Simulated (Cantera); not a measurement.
What does this Cantera script print?

```python
import numpy as np
import cantera as ct

gas_names = [...]  # 123 gases of nasa_gas.yaml made of C, H, O, Si
cond_names = """
    C(gr) C6H6(L) C7H8(L) C8H18(L),n-octa H2O(s) H2O(L) Si(cr) Si(L) SiC(b) SiO2(Lqz) SiO2(hqz) SiO2(L)
""".split()


# ... load() reads the species with a 1 bar reference pressure and builds the phases ...
atoms = {
    'TEOS': {'Si': 1, 'C': 8, 'H': 20, 'O': 4},
    'CO2': {'C': 1, 'O': 2},
}
top_T = {'C(gr)': 4500, 'SiC(b)': 3050}  # K; cautious upper limits of use, not melting points


# ... equilibrate(T, P, feed) seeds the gas with the atoms and calls Mixture.equilibrate('TP', solver="vcs", rtol=1e-11, max_steps=5000) ...
results = []
feed = {'TEOS': 1, 'CO2': 1.8}  # mol
for P in [5, 17, 59, 210, 710, 2400, 8400, 29000, 100000]:
    for T in [1473, 1523, 1573, 1623, 1673, 1723, 1773, 1823, 1873, 1923, 1973, 2023]:
        mix = equilibrate(T, P, feed)
        results.append((T, P, feed, dict(zip(mix.species_names, mix.species_moles))))

for T, P, feed, n in results:
    print(f"{T:7g} {P:10.4g}  " + (" + ".join(c for c in cond_names if n.get(c, 0) > 1e-12) or "gas only"))
```

Output:

```
   1473          5  C(gr) + SiC(b)
   1523          5  C(gr) + SiC(b)
   1573          5  C(gr) + SiC(b)
   1623          5  C(gr) + SiC(b)
   1673          5  C(gr) + SiC(b)
   1723          5  C(gr) + SiC(b)
   1773          5  C(gr) + SiC(b)
   1823          5  C(gr) + SiC(b)
   1873          5  C(gr) + SiC(b)
   1923          5  C(gr) + SiC(b)
   1973          5  C(gr) + SiC(b)
   2023          5  C(gr)
   1473         17  C(gr) + SiC(b)
   1523         17  C(gr) + SiC(b)
   1573         17  C(gr) + SiC(b)
   1623         17  C(gr) + SiC(b)
   1673         17  C(gr) + SiC(b)
   1723         17  C(gr) + SiC(b)
   1773         17  C(gr) + SiC(b)
   1823         17  C(gr) + SiC(b)
   1873         17  C(gr) + SiC(b)
   1923         17  C(gr) + SiC(b)
   1973         17  C(gr) + SiC(b)
   2023         17  C(gr) + SiC(b)
   1473         59  C(gr) + SiC(b)
   1523         59  C(gr) + SiC(b)
   1573         59  C(gr) + SiC(b)
   1623         59  C(gr) + SiC(b)
   1673         59  C(gr) + SiC(b)
   1723         59  C(gr) + SiC(b)
   1773         59  C(gr) + SiC(b)
   1823         59  C(gr) + SiC(b)
   1873         59  C(gr) + SiC(b)
   1923         59  C(gr) + SiC(b)
   1973         59  C(gr) + SiC(b)
   2023         59  C(gr) + SiC(b)
   1473        210  C(gr) + SiC(b)
   1523        210  C(gr) + SiC(b)
   1573        210  C(gr) + SiC(b)
   1623        210  C(gr) + SiC(b)
   1673        210  C(gr) + SiC(b)
   1723        210  C(gr) + SiC(b)
   1773        210  C(gr) + SiC(b)
   1823        210  C(gr) + SiC(b)
   1873        210  C(gr) + SiC(b)
   1923        210  C(gr) + SiC(b)
   1973        210  C(gr) + SiC(b)
   2023        210  C(gr) + SiC(b)
   1473        710  C(gr) + SiC(b)
   1523        710  C(gr) + SiC(b)
   1573        710  C(gr) + SiC(b)
   1623        710  C(gr) + SiC(b)
   1673        710  C(gr) + SiC(b)
   1723        710  C(gr) + SiC(b)
   1773        710  C(gr) + SiC(b)
   1823        710  C(gr) + SiC(b)
   1873        710  C(gr) + SiC(b)
   1923        710  C(gr) + SiC(b)
   1973        710  C(gr) + SiC(b)
   2023        710  C(gr) + SiC(b)
   1473       2400  C(gr) + SiC(b)
   1523       2400  C(gr) + SiC(b)
   1573       2400  C(gr) + SiC(b)
   1623       2400  C(gr) + SiC(b)
   1673       2400  C(gr) + SiC(b)
   1723       2400  C(gr) + SiC(b)
   1773       2400  C(gr) + SiC(b)
   1823       2400  C(gr) + SiC(b)
   1873       2400  C(gr) + SiC(b)
   1923       2400  C(gr) + SiC(b)
   1973       2400  C(gr) + SiC(b)
   2023       2400  C(gr) + SiC(b)
   1473       8400  C(gr) + SiO2(hqz)
   1523       8400  C(gr) + SiC(b) + SiO2(hqz)
   1573       8400  C(gr) + SiC(b)
   1623       8400  C(gr) + SiC(b)
   1673       8400  C(gr) + SiC(b)
   1723       8400  C(gr) + SiC(b)
   1773       8400  C(gr) + SiC(b)
   1823       8400  C(gr) + SiC(b)
   1873       8400  C(gr) + SiC(b)
   1923       8400  C(gr) + SiC(b)
   1973       8400  C(gr) + SiC(b)
   2023       8400  C(gr) + SiC(b)
   1473    2.9e+04  C(gr) + SiO2(hqz)
   1523    2.9e+04  C(gr) + SiO2(hqz)
   1573    2.9e+04  C(gr) + SiO2(hqz)
   1623    2.9e+04  C(gr) + SiC(b)
   1673    2.9e+04  C(gr) + SiC(b)
   1723    2.9e+04  C(gr) + SiC(b)
   1773    2.9e+04  C(gr) + SiC(b)
   1823    2.9e+04  C(gr) + SiC(b)
   1873    2.9e+04  C(gr) + SiC(b)
   1923    2.9e+04  C(gr) + SiC(b)
   1973    2.9e+04  C(gr) + SiC(b)
   2023    2.9e+04  C(gr) + SiC(b)
   1473      1e+05  C(gr) + SiO2(hqz)
   1523      1e+05  C(gr) + SiO2(hqz)
   1573      1e+05  C(gr) + SiO2(hqz)
   1623      1e+05  C(gr) + SiO2(hqz)
   1673      1e+05  C(gr) + SiO2(hqz)
   1723      1e+05  C(gr) + SiC(b)
   1773      1e+05  C(gr) + SiC(b)
   1823      1e+05  C(gr) + SiC(b)
   1873      1e+05  C(gr) + SiC(b)
   1923      1e+05  C(gr) + SiC(b)
   1973      1e+05  C(gr) + SiC(b)
   2023      1e+05  C(gr) + SiC(b)
```

Equilibrium computed with Cantera from the NASA thermochemical tables; the gas is ideal and each condensed phase is pure. The feed counts by its element totals alone. Mutual solubility and eutectic melting of coexisting phases are not modelled. The tables hold silica as quartz up to 1696 K and as liquid above; real silica turns to tridymite and cristobalite and melts near 1996 K.
